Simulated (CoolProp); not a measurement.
A single-stage vapour-compression cycle with the fluid: evaporating at 295.15 K (dew point), condensing at 354.15 K (bubble point), superheat 5 K, subcooling 2 K, compressor efficiency 0.75, no pressure losses. The same conditions are run with several fluids, on thermodynamics alone (safety and materials aside).

Computed with CoolProp (reference Helmholtz-energy equation of state of each fluid (tetrahydrofuran: Fiedler 2023; R152A: Outcalt 1996; R1336mzz(Z): McLinden 2020; vinyl chloride: Thol 2022; R1234yf: Lemmon 2022; R114: Platzer 1990)). The equations of Platzer and Polt are older, rougher fits.

**Question.** Rank tetrahydrofuran, R152A, R1336mzz(Z), vinyl chloride, R1234yf, R114 by cooling COP, highest first.

**Answer.** tetrahydrofuran (3.22), vinyl chloride (2.98), R1336mzz(Z) (2.70), R152A (2.62), R114 (2.57), R1234yf (1.96)

```json
[
 {"fluid": "tetrahydrofuran", "pressure ratio": "8.52", "discharge temperature (K)": "389.2", "refrigerating effect (kJ/kg)": "349", "volumetric capacity (kJ/m³)": "192"},
 {"fluid": "R152A", "pressure ratio": "4.39", "discharge temperature (K)": "382.6", "refrigerating effect (kJ/kg)": "177", "volumetric capacity (kJ/m³)": "2910"},
 {"fluid": "R1336mzz(Z)", "pressure ratio": "6.76", "discharge temperature (K)": "354.1", "refrigerating effect (kJ/kg)": "101", "volumetric capacity (kJ/m³)": "451"},
 {"fluid": "vinyl chloride", "pressure ratio": "4.40", "discharge temperature (K)": "397.8", "refrigerating effect (kJ/kg)": "238", "volumetric capacity (kJ/m³)": "2300"},
 {"fluid": "R1234yf", "pressure ratio": "4.10", "discharge temperature (K)": "362.5", "refrigerating effect (kJ/kg)": "64.1", "volumetric capacity (kJ/m³)": "2160"},
 {"fluid": "R114", "pressure ratio": "4.89", "discharge temperature (K)": "354.2", "refrigerating effect (kJ/kg)": "73.4", "volumetric capacity (kJ/m³)": "1040"}
]
```

The compression ends wet for: R1336mzz(Z); R114.
